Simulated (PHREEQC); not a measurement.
Model water analysis in mg/kgw, 25 °C, pH 7.76, pe 2.4: Na 3850; K 78.3; Ca 470; Mg 193; Cl 4370; S(6) as SO4 3720; Alkalinity as HCO3 10.2; Ba 2.75; Si as SiO2 90.1; Sr 215; F 5.7.

Cl is adjusted to close the charge balance.
Valence states are taken as typed.

Model: ion-association model, wateq4f.dat, run in PHREEQC.

This is a speciation only: nothing precipitates in the calculation.

### Question
Order these F species by the share of F that they hold, largest first: NaF, CaF+, MgF+, F-.

### Answer
F- (85 %), MgF+ (9.3 %), NaF (3.8 %), CaF+ (1.8 %)

The pH is 7.76 and the ionic strength 0.235 mol/kgw. Saturation is exceeded, for instance for Barite, Celestite; the values hold only as long as no solid forms. SiF6-2 is the database's only silicon fluoride.
